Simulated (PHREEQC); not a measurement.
**Brine**

Consider water at 40 °C with 0.21 mol/kgw NaOH, 0.17 mol/kgw SrCl2 and 0.97 mol/kgw KBr. Closed to the air; pH follows from the charge balance.

Equilibrium calculation in PHREEQC: ion-association model, phreeqc.dat.

Q: Give the saturation index SI = log(IAP/K) of Sylvite (KCl), Halite (NaCl), before anything precipitates. Which could form?

A: Sylvite -1.94; Halite -3.07. All of them are undersaturated. (pH 12.58.)

Caution: at this ionic strength the ion-association model is outside its range; a Pitzer model would be the better tool where its parameters exist. At this temperature some constants are extrapolated from 25 °C, and those without enthalpy data are left unchanged.
